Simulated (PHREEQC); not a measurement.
Part of a PHREEQC output (ion-association model, wateq4f.dat) (species under 1e-09 mol/kgw left out):

```
Initial solution 1.

-----------------------------Solution composition------------------------------

	Elements           Molality       Moles

	As(5)             1.600e-04   1.600e-04
	Cl                1.800e-02   1.800e-02
	F                 1.400e-01   1.400e-01
	N(-3)             6.100e-02   6.100e-02
	Si                3.000e-03   3.000e-03

----------------------------Description of solution----------------------------

                                       pH  =   2.786      Charge balance
                                       pe  =   4.000
                        Activity of water  =   0.997
                 Ionic strength (mol/kgw)  =   6.594e-02
                       Mass of water (kg)  =   1.000e+00
                 Total alkalinity (eq/kg)  =  -9.716e-02
                       Temperature (°C)  =  20.00
                  Electrical balance (eq)  =  -1.434e-11
 Percent error, 100*(Cat-|An|)/(Cat+|An|)  =  -0.00
                               Iterations  =  13
                                  Total H  = 1.113419e+02
                                  Total O  = 5.550686e+01

----------------------------Distribution of species----------------------------

                                               Log       Log       Log    mole V
   Species          Molality    Activity  Molality  Activity     Gamma  cm³/mol

   H+              1.943e-03   1.639e-03    -2.712    -2.786    -0.074      0.00
   H2O             5.551e+01   9.968e-01     1.744    -0.001     0.000     18.05
As(5)         1.600e-04
   H2AsO4-         1.283e-04   1.035e-04    -3.892    -3.985    -0.093     (0)
   H3AsO4          3.173e-05   3.222e-05    -4.498    -4.492     0.007     (0)
   HAsO4-2         1.009e-08   4.272e-09    -7.996    -8.369    -0.373     (0)
Cl            1.800e-02
   Cl-             1.800e-02   1.432e-02    -1.745    -1.844    -0.099     (0)
F             1.400e-01
   HF              5.635e-02   5.722e-02    -1.249    -1.242     0.007     (0)
   F-              3.206e-02   2.545e-02    -1.494    -1.594    -0.100     (0)
   H2F2            1.004e-02   1.019e-02    -1.998    -1.992     0.007     (0)
   HF2-            6.750e-03   5.358e-03    -2.171    -2.271    -0.100     (0)
   SiF6-2          3.000e-03   1.293e-03    -2.523    -2.889    -0.366     (0)
N(-3)         6.100e-02
   NH4+            6.100e-02   4.920e-02    -1.215    -1.308    -0.093     (0)
   NH3             1.195e-08   1.195e-08    -7.923    -7.923     0.000     (0)
Si            3.000e-03
   SiF6-2          3.000e-03   1.293e-03    -2.523    -2.889    -0.366     (0)

------------------------------Saturation indices-------------------------------

  Phase               SI** log IAP   log K(293 K,   1 atm)

  As2O5(cr)       -17.30     -8.98    8.32  As2O5
  Chalcedony       -8.96    -12.57   -3.61  SiO2
  Cristobalite     -8.91    -12.57   -3.66  SiO2
  H2(g)           -13.57    -16.70   -3.13  H2
  H2O(g)           -1.64     -0.00    1.64  H2O
  NH3(g)           -9.79     -7.92    1.87  NH3
  O2(g)           -57.77    -60.63   -2.85  O2
  Quartz           -8.51    -12.57   -4.06  SiO2
  Silicagel        -9.49    -12.57   -3.07  SiO2
  SiO2(a)          -9.81    -12.57   -2.75  SiO2

**For a gas, SI = log10(fugacity). Fugacity = pressure * phi / 1 atm.
  For ideal gases, phi = 1.
```

Question: What share of the As does its main species hold, and what mean charge does dissolved As carry?

Answer: H2AsO4- holds 80 % of the As; over all its species the charge per As is -0.80.

Precipitation was switched off in this run. Complexes and solids missing from the database can't appear. wateq4f.dat counts part of the HF as a dimer, H2F2, which phreeqc.dat doesn't know; its constant is uncertain. SiF6-2 is the database's only silicon fluoride. Rows of some solids may be left out of the saturation table. The pe isn't typed and stays at its default of 4, so the indices of metals, sulfur and redox gases mean little.
